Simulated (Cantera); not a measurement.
Input (Python, Cantera) and output of one run.

```python
import numpy as np
import cantera as ct

gas_names = """
    B3O3F3 F2 B2O2 O3
""".split()
cond_names = """
    B(b) B(L)
""".split()


# ... load() reads the species with a 1 bar reference pressure and builds the phases ...
species = {s.name: s for s in load("nasa_gas.yaml", gas_names) + load("nasa_condensed.yaml", cond_names)}
# Each term lists the table entries of one substance; the one whose range holds T is used.
reactions = {
    '2 B3O3F3(g) = 3 F2(g) + 3 B2O2(g)':
        [(-2, ['B3O3F3']), (3, ['F2']), (3, ['B2O2'])],
    '3 B2O2(g) = 2 O3(g) + 6 B':
        [(-3, ['B2O2']), (2, ['O3']), (6, ['B(b)', 'B(L)'])],
}


def pick(names, T):
    return next(species[n] for n in names if species[n].thermo.min_temp <= T <= species[n].thermo.max_temp)


results = []
for label, terms in reactions.items():
    print(label)
    print("     T/K   dH/kJ  dS/(J/K)   dG/kJ   log10 K")
    for T in [300, 1223, 1298, 1373, 1448, 1523]:
        used = [(nu, pick(names, T)) for nu, names in terms]
        dH = sum(nu * s.thermo.h(T) for nu, s in used) / 1e6
        dS = sum(nu * s.thermo.s(T) for nu, s in used) / 1e3
        dG = dH - T * dS / 1e3
        logK = -dG * 1e6 / (ct.gas_constant * T * np.log(10))
        results.append((label, T, dH, dS, dG, logK, [s.name for _, s in used]))
        print(f"{T:8g} {dH:8.1f} {dS:8.1f} {dG:8.1f} {logK:8.2f}")
```

Output:

```
2 B3O3F3(g) = 3 F2(g) + 3 B2O2(g)
     T/K   dH/kJ  dS/(J/K)   dG/kJ   log10 K
     300   3362.2    651.5   3166.8  -551.37
    1223   3348.2    641.3   2563.9  -109.50
    1298   3345.7    639.3   2515.9  -101.24
    1373   3343.2    637.4   2468.0   -93.89
    1448   3340.7    635.6   2420.3   -87.31
    1523   3338.1    633.9   2372.7   -81.37
3 B2O2(g) = 2 O3(g) + 6 B
     T/K   dH/kJ  dS/(J/K)   dG/kJ   log10 K
     300   1651.7   -215.0   1716.2  -298.80
    1223   1667.1   -200.0   1911.7   -81.65
    1298   1669.3   -198.2   1926.6   -77.53
    1373   1671.6   -196.5   1941.4   -73.86
    1448   1674.1   -194.7   1956.1   -70.56
    1523   1676.8   -192.9   1970.6   -67.59
```

Source: NASA polynomial tables (part measured, part estimated), evaluated in Cantera. Condensed species are held in their standard states even where they would react or evaporate.
